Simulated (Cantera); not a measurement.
**Al + NH₃ + CO (metals in furnace atmospheres)**

Input: 1 mol Al, 9.8 mol NH₃, 58 mol CO, equilibrated at 1 atm.

Cantera equilibrium calculation (NASA polynomials, part measured and part estimated; ideal gas, pure solids and liquids). Candidate condensed phases: Al, AlN, Al₂O₃, C, C₆H₆, C₇H₈, C₈H₁₈, H₂O; 148 gas species. Kinetics and transport are ignored.

```json
[
 {"T (K)": "650", "x CO": "0.00367", "x CO₂": "0.544", "x H₂O": "0.281", "x H₂": "0.0296", "x N₂": "0.119", "x CH₄": "0.0231", "n Al₂O₃(s)": "0.500", "n C(graphite)": "34.5"},
 {"T (K)": "750", "x CO": "0.0307", "x CO₂": "0.532", "x H₂O": "0.224", "x H₂": "0.0790", "x N₂": "0.114", "x CH₄": "0.0202", "n Al₂O₃(s)": "0.500", "n C(graphite)": "33.0"},
 {"T (K)": "850", "x CO": "0.144", "x CO₂": "0.453", "x H₂O": "0.145", "x H₂": "0.141", "x N₂": "0.104", "x CH₄": "0.0125", "n Al₂O₃(s)": "0.500", "n C(graphite)": "29.2"},
 {"T (K)": "950", "x CO": "0.396", "x CO₂": "0.265", "x H₂O": "0.0674", "x H₂": "0.180", "x N₂": "0.0862", "x CH₄": "0.00551", "n Al₂O₃(s)": "0.500", "n C(graphite)": "20.1"},
 {"T (K)": "1050", "x CO": "0.630", "x CO₂": "0.0860", "x H₂O": "0.0218", "x H₂": "0.188", "x N₂": "0.0715", "x CH₄": "0.00206", "n Al₂O₃(s)": "0.500", "n C(graphite)": "8.75"},
 {"T (K)": "1150", "x CO": "0.716", "x CO₂": "0.0205", "x H₂O": "0.00647", "x H₂": "0.190", "x N₂": "0.0662", "x CH₄": "0.000859", "n Al₂O₃(s)": "0.500", "n C(graphite)": "3.43"},
 {"T (K)": "1250", "x CO": "0.736", "x CO₂": "0.00528", "x H₂O": "0.00215", "x H₂": "0.192", "x N₂": "0.0649", "x CH₄": "0.000409", "n Al₂O₃(s)": "0.500", "n C(graphite)": "2.03"},
 {"T (K)": "1350", "x CO": "0.740", "x CO₂": "0.00162", "x H₂O": "0.000827", "x H₂": "0.192", "x N₂": "0.0645", "x CH₄": "0.000216", "n Al₂O₃(s)": "0.500", "n C(graphite)": "1.67"},
 {"T (K)": "1450", "x CO": "0.742", "x CO₂": "0.000585", "x H₂O": "0.000361", "x H₂": "0.193", "x N₂": "0.0644", "x CH₄": "0.000124", "n Al₂O₃(s)": "0.500", "n C(graphite)": "1.56"},
 {"T (K)": "1550", "x CO": "0.742", "x CO₂": "0.000242", "x H₂O": "0.000176", "x H₂": "0.193", "x N₂": "0.0643", "x CH₄": "7.66e-5", "n Al₂O₃(s)": "0.500", "n C(graphite)": "1.51"},
 {"T (K)": "1650", "x CO": "0.742", "x CO₂": "0.000112", "x H₂O": "9.33e-5", "x H₂": "0.193", "x N₂": "0.0642", "x CH₄": "5.01e-5", "n Al₂O₃(s)": "0.500", "n C(graphite)": "1.49"}
]
```
x: gas mole fraction; n: condensed amount in mol.

From 650 K to 1650 K the condensed part is Al₂O₃(s) + C(graphite).
